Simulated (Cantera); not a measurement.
Input (Python, Cantera) and output of one run.

```python
import numpy as np
import cantera as ct

gas_names = """
    C CO CO2 C2 C2O C3 C3O2 C4 C5 Fe FeC5O5 FeO O O2 O3
""".split()
cond_names = """
    C(gr) Fe(a) Fe(c) Fe(d) Fe(L) FeC5O5(L) FeO(s) FeO(L) Fe2O3(s) Fe3O4(s)
""".split()


def load(file, names, dense=False):
    # The tables refer to 1 bar. Condensed volumes are neglected.
    table = {s.name: s for s in ct.Species.list_from_file(file)}
    out = []
    for n in names:
        d = dict(table[n].input_data)
        d["thermo"] = dict(d["thermo"], **{"reference-pressure": 1e5})
        if dense:
            d["equation-of-state"] = {"model": "constant-volume", "density": "1e6 g/cm^3"}
        out.append(ct.Species.from_dict(d))
    return out


gas = ct.Solution(thermo="ideal-gas", species=load("nasa_gas.yaml", gas_names))
cond = {s.name: ct.Solution(thermo="fixed-stoichiometry", species=[s], name=s.name)
        for s in load("nasa_condensed.yaml", cond_names, dense=True)}
atoms = {
    'Fe3O4': {'Fe': 3, 'O': 4},
    'CO': {'C': 1, 'O': 1},
}
top_T = {'C(gr)': 4500, 'Fe2O3(s)': 1830, 'Fe3O4(s)': 1870}  # K; cautious upper limits of use, not melting points


def equilibrate(T, P, feed):
    n = {}
    for name, mol in feed.items():
        for a, k in atoms[name].items():
            n[a] = n.get(a, 0.0) + k * mol
    gas.TPX = T, P, n
    mass = sum(n.values()) * gas.mean_molecular_weight
    gas.equilibrate("TP")
    valid = [c for c in cond.values() if c.min_temp <= T <= top_T.get(c.name, c.max_temp)]
    mix = ct.Mixture([(gas, mass / gas.mean_molecular_weight)] + [(c, 0.0) for c in valid])
    mix.T, mix.P = T, P
    mix.equilibrate("TP", solver="vcs", rtol=1e-11, max_steps=5000)
    return mix


results = []
P = 140  # Pa
for T in [1450, 1500, 1550, 1600, 1650, 1700, 1750, 1800, 1850, 1900]:
    for m in [0.73, 0.91, 1.1, 1.4, 1.8, 2.2, 2.7, 3.4, 4.3, 5.3, 6.6]:
        feed = {'Fe3O4': 1, 'CO': m}  # mol
        mix = equilibrate(T, P, feed)
        results.append((T, P, feed, dict(zip(mix.species_names, mix.species_moles))))

for T, P, feed, n in results:
    print(f"{T:7g} {feed['CO']:10.4g}  " + (" + ".join(c for c in cond_names if n.get(c, 0) > 1e-12) or "gas only"))
```

Result:

```
   1450       0.73  FeO(s) + Fe3O4(s)
   1450       0.91  FeO(s) + Fe3O4(s)
   1450        1.1  FeO(s)
   1450        1.4  FeO(s)
   1450        1.8  FeO(s)
   1450        2.2  FeO(s)
   1450        2.7  FeO(s)
   1450        3.4  FeO(s)
   1450        4.3  FeO(s)
   1450        5.3  FeO(s)
   1450        6.6  FeO(s)
   1500       0.73  FeO(s) + Fe3O4(s)
   1500       0.91  FeO(s) + Fe3O4(s)
   1500        1.1  FeO(s)
   1500        1.4  FeO(s)
   1500        1.8  FeO(s)
   1500        2.2  FeO(s)
   1500        2.7  FeO(s)
   1500        3.4  FeO(s)
   1500        4.3  FeO(s)
   1500        5.3  FeO(s)
   1500        6.6  FeO(s)
   1550       0.73  FeO(s) + Fe3O4(s)
   1550       0.91  FeO(s) + Fe3O4(s)
   1550        1.1  FeO(s)
   1550        1.4  FeO(s)
   1550        1.8  FeO(s)
   1550        2.2  FeO(s)
   1550        2.7  FeO(s)
   1550        3.4  FeO(s)
   1550        4.3  FeO(s)
   1550        5.3  FeO(s)
   1550        6.6  FeO(s)
   1600       0.73  FeO(s) + Fe3O4(s)
   1600       0.91  FeO(s) + Fe3O4(s)
   1600        1.1  FeO(s)
   1600        1.4  FeO(s)
   1600        1.8  FeO(s)
   1600        2.2  FeO(s)
   1600        2.7  FeO(s)
   1600        3.4  FeO(s)
   1600        4.3  FeO(s)
   1600        5.3  FeO(s)
   1600        6.6  FeO(s)
   1650       0.73  FeO(L) + Fe3O4(s)
   1650       0.91  FeO(L) + Fe3O4(s)
   1650        1.1  FeO(L)
   1650        1.4  FeO(L)
   1650        1.8  FeO(L)
   1650        2.2  FeO(L)
   1650        2.7  FeO(L)
   1650        3.4  FeO(L)
   1650        4.3  FeO(L)
   1650        5.3  FeO(L)
   1650        6.6  FeO(L)
   1700       0.73  FeO(L) + Fe3O4(s)
   1700       0.91  FeO(L) + Fe3O4(s)
   1700        1.1  FeO(L)
   1700        1.4  FeO(L)
   1700        1.8  FeO(L)
   1700        2.2  FeO(L)
   1700        2.7  FeO(L)
   1700        3.4  FeO(L)
   1700        4.3  FeO(L)
   1700        5.3  FeO(L)
   1700        6.6  FeO(L)
   1750       0.73  FeO(L) + Fe3O4(s)
   1750       0.91  FeO(L) + Fe3O4(s)
   1750        1.1  FeO(L)
   1750        1.4  FeO(L)
   1750        1.8  FeO(L)
   1750        2.2  FeO(L)
   1750        2.7  FeO(L)
   1750        3.4  FeO(L)
   1750        4.3  FeO(L)
   1750        5.3  FeO(L)
   1750        6.6  FeO(L)
   1800       0.73  FeO(L) + Fe3O4(s)
   1800       0.91  FeO(L) + Fe3O4(s)
   1800        1.1  FeO(L)
   1800        1.4  FeO(L)
   1800        1.8  FeO(L)
   1800        2.2  FeO(L)
   1800        2.7  FeO(L)
   1800        3.4  FeO(L)
   1800        4.3  FeO(L)
   1800        5.3  FeO(L)
   1800        6.6  FeO(L)
   1850       0.73  FeO(L) + Fe3O4(s)
   1850       0.91  FeO(L)
   1850        1.1  FeO(L)
   1850        1.4  FeO(L)
   1850        1.8  FeO(L)
   1850        2.2  FeO(L)
   1850        2.7  FeO(L)
   1850        3.4  FeO(L)
   1850        4.3  FeO(L)
   1850        5.3  FeO(L)
   1850        6.6  FeO(L)
   1900       0.73  FeO(L)
   1900       0.91  FeO(L)
   1900        1.1  FeO(L)
   1900        1.4  FeO(L)
   1900        1.8  FeO(L)
   1900        2.2  FeO(L)
   1900        2.7  FeO(L)
   1900        3.4  FeO(L)
   1900        4.3  FeO(L)
   1900        5.3  FeO(L)
   1900        6.6  FeO(L)
```

Equilibrium computed with Cantera from the NASA thermochemical tables; the gas is ideal and each condensed phase is pure. Mutual solubility and eutectic melting of coexisting phases are not modelled. The tables' stoichiometric FeO is somewhat more stable than real wüstite, so its field is too wide. FeO: taken at fixed stoichiometry.
